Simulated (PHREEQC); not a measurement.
Predominance of As at 25 °C: total As 3e-06 mol/kgw, in an inert sodium salt; pH is set by adding NaOH or an inert acid, and the ionic strength runs from 0.10 to 0.24 mol/kgw over the map. No CO2 enters from the air. The second axis is pe, inside the stability field of water, with full redox equilibrium. The run lets Arsenolite, As_native precipitate or redissolve, and no other solid.  Each point names the form that holds most of the As.

Model: ion-association model, wateq4f.dat, run in PHREEQC.

Which form predominates at each of these points? (1) pH 4, pe 10 (Eh 0.59 V); (2) pH 8, pe 10 (Eh 0.59 V); (3) pH 4, pe 9 (Eh 0.53 V); (4) pH 13, pe -5 (Eh -0.30 V).

(1) H2AsO4-; (2) HAsO4-2; (3) H2AsO4-; (4) AsO4-3.

Phases and species missing from the database can't appear, and slow reactions may keep a real system off this map.
